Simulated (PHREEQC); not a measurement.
Predominance of As at 25 °C: total As 0.0002 mol/kgw, in an inert sodium salt; pH is set by adding NaOH or an inert acid, and the ionic strength runs from 0.011 to 0.15 mol/kgw over the map. No CO2 enters from the air. The second axis is pe, inside the stability field of water, with full redox equilibrium. Only these solids could form: Arsenolite, As_native.  Each point names the form that holds most of the As.

All values are PHREEQC results (ion-association model, wateq4f.dat), not measurements.

Question: At pe = 11, how does the predominant form change with pH (grid from 1 to 9, step 1)?

Answer: H3AsO4 (aq) at pH 1 to 2; H2AsO4- at pH 3 to 7; HAsO4-2 at pH 8 to 9.

Phases and species missing from the database can't appear, and slow reactions may keep a real system off this map.
